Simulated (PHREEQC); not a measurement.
Predominance of Mn at 25 °C: total Mn 7e-06 mol/kgw, in an inert sodium salt; pH is set by adding NaOH or an inert acid, and the ionic strength runs from 0.010 to 0.41 mol/kgw over the map. No CO2 enters from the air. The second axis is log10 of total C(4) in mol/kgw; Mn is present as Mn(2), closed to oxygen. Only these solids could form: Rhodochrosite, Pyrochroite.  Each point names the form that holds most of the Mn.

Computed with PHREEQC (ion-association model, wateq4f.dat).

```
log total C(4) | pH from 2 to 12 in steps of 0.62
    -1 | 1  1  1  1  1  1  1  4  2  2  2  2  2  2  2  2  2
 -1.33 | 1  1  1  1  1  1  1  1  2  2  2  2  2  2  2  2  2
 -1.67 | 1  1  1  1  1  1  1  1  1  2  2  2  2  2  2  2  3
    -2 | 1  1  1  1  1  1  1  1  1  2  2  2  2  2  2  2  3
 -2.33 | 1  1  1  1  1  1  1  1  1  2  2  2  2  2  2  2  3
 -2.67 | 1  1  1  1  1  1  1  1  1  1  2  2  2  2  2  2  3
    -3 | 1  1  1  1  1  1  1  1  1  1  2  2  2  2  2  2  3
 -3.33 | 1  1  1  1  1  1  1  1  1  1  1  2  2  2  2  3  3
 -3.67 | 1  1  1  1  1  1  1  1  1  1  1  2  2  2  2  3  3
    -4 | 1  1  1  1  1  1  1  1  1  1  1  1  2  2  2  3  3
 -4.33 | 1  1  1  1  1  1  1  1  1  1  1  1  2  2  2  3  3
 -4.67 | 1  1  1  1  1  1  1  1  1  1  1  1  1  2  3  3  3
    -5 | 1  1  1  1  1  1  1  1  1  1  1  1  1  1  3  3  3
```

Key: 1 = Mn+2, 2 = Rhodochrosite (solid), 3 = Pyrochroite (solid), 4 = MnHCO3+.

Phases and species missing from the database can't appear, and slow reactions may keep a real system off this map.
